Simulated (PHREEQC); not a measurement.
Part of a PHREEQC output (ion-association model, phreeqc.dat) (species under 1e-09 mol/kgw left out):

```
Initial solution 1.

-----------------------------Solution composition------------------------------

	Elements           Molality       Moles

	C(4)              1.052e-05   1.052e-05  Equilibrium with CO2(g)
	Cl                5.900e-02   5.900e-02
	Cu(2)             2.200e-02   2.200e-02
	K                 1.500e-02   1.500e-02
	S(6)              1.540e-02   1.540e-02

----------------------------Description of solution----------------------------

                                       pH  =   1.686      Charge balance
                                       pe  =   4.000
    Specific Conductance (µS/cm,  25°C)  = 14141
                        Density (g/cm³)  =   1.00149
                               Volume (L)  =   1.00409
                        Activity of water  =   0.998
                 Ionic strength (mol/kgw)  =   9.993e-02
                       Mass of water (kg)  =   1.000e+00
                 Total alkalinity (eq/kg)  =  -3.080e-02
                       Total CO2 (mol/kg)  =   1.052e-05
                       Temperature (°C)  =  25.00
                  Electrical balance (eq)  =   5.638e-16
 Percent error, 100*(Cat-|An|)/(Cat+|An|)  =   0.00
                               Iterations  =  10
                                  Total H  = 1.110432e+02
                                  Total O  = 5.556784e+01

----------------------------Distribution of species----------------------------

                                               Log       Log       Log    mole V
   Species          Molality    Activity  Molality  Activity     Gamma  cm³/mol

   H+              2.496e-02   2.060e-02    -1.603    -1.686    -0.083      0.00
   H2O             5.551e+01   9.978e-01     1.744    -0.001     0.000     18.07
C(4)          1.052e-05
   CO2             1.052e-05   1.076e-05    -4.978    -4.968     0.010     34.43
   CuHCO3+         1.052e-09   8.220e-10    -8.978    -9.085    -0.107     (0)
Cl            5.900e-02
   Cl-             5.786e-02   4.436e-02    -1.238    -1.353    -0.115     18.34
   CuCl+           1.098e-03   8.448e-04    -2.959    -3.073    -0.114      0.95
   CuCl2           1.967e-05   2.013e-05    -4.706    -4.696     0.010     31.02
   CuCl3-          4.118e-09   3.168e-09    -8.385    -8.499    -0.114     (0)
Cu(2)         2.200e-02
   Cu+2            1.767e-02   7.076e-03    -1.753    -2.150    -0.397    -25.95
   CuSO4           3.217e-03   3.292e-03    -2.493    -2.483     0.010     13.09
   CuCl+           1.098e-03   8.448e-04    -2.959    -3.073    -0.114      0.95
   CuCl2           1.967e-05   2.013e-05    -4.706    -4.696     0.010     31.02
   CuOH+           4.455e-09   3.427e-09    -8.351    -8.465    -0.114     (0)
   CuCl3-          4.118e-09   3.168e-09    -8.385    -8.499    -0.114     (0)
   CuHCO3+         1.052e-09   8.220e-10    -8.978    -9.085    -0.107     (0)
K             1.500e-02
   K+              1.477e-02   1.129e-02    -1.831    -1.947    -0.117      9.24
   KSO4-           2.293e-04   1.807e-04    -3.640    -3.743    -0.103     34.37
S(6)          1.540e-02
   SO4-2           6.112e-03   2.279e-03    -2.214    -2.642    -0.429     15.59
   HSO4-           5.842e-03   4.564e-03    -2.233    -2.341    -0.107     40.54
   CuSO4           3.217e-03   3.292e-03    -2.493    -2.483     0.010     13.09
   KSO4-           2.293e-04   1.807e-04    -3.640    -3.743    -0.103     34.37

------------------------------Saturation indices-------------------------------

  Phase               SI** log IAP   log K(298 K,   1 atm)

  CO2(g)           -3.50     -4.97   -1.47  CO2	 Pressure   0.0 atm, phi 1.000
  H2(g)           -11.42    -14.52   -3.10  H2
  H2O(g)           -1.50     -0.00    1.50  H2O
  O2(g)           -60.45    -63.34   -2.89  O2
  Sylvite          -4.20     -3.30    0.90  KCl

**For a gas, SI = log10(fugacity). Fugacity = pressure * phi / 1 atm.
  For ideal gases, phi = 1.
```

### Question
What share of the Cu does its main species hold, and what mean charge does dissolved Cu carry?

### Answer
Cu+2 holds 80 % of the Cu; over all its species the charge per Cu is 1.66.

Precipitation was switched off in this run. Rows of some solids may be left out of the saturation table. The pe isn't typed and stays at its default of 4, so the indices of metals, sulfur and redox gases mean little.
